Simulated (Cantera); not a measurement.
**Reactions in the system Cr-N-O**

Standard-state values (1 bar) from the NASA 1993 polynomials, evaluated with Cantera. Values are per mole of reaction as written; species without (g) are pure solids or liquids, kept so even where they would boil at 1 bar.

3 NO₂(g) + 3 CrO₃(g) = 3 CrN + 5 O₃(g)

| T (K) | ΔH° (kJ) | ΔS° (J/K) | ΔG° (kJ) | log10 K |
|---|---|---|---|---|
| 300 | 1133.3 | -212.0 | 1196.9 | -208.39 |
| 1198 | 1174.6 | -144.8 | 1348.1 | -58.78 |
| 1298 | 1178.6 | -141.6 | 1362.4 | -54.83 |
| 1398 | 1182.8 | -138.5 | 1376.4 | -51.43 |
| 1498 | 1187.6 | -135.2 | 1390.1 | -48.47 |
| 1598 | 1193.0 | -131.7 | 1403.4 | -45.87 |
| 1698 | 1199.3 | -127.9 | 1416.4 | -43.57 |
| 1798 | 1206.6 | -123.7 | 1429.0 | -41.51 |
| 1898 | 1214.9 | -119.2 | 1441.2 | -39.66 |
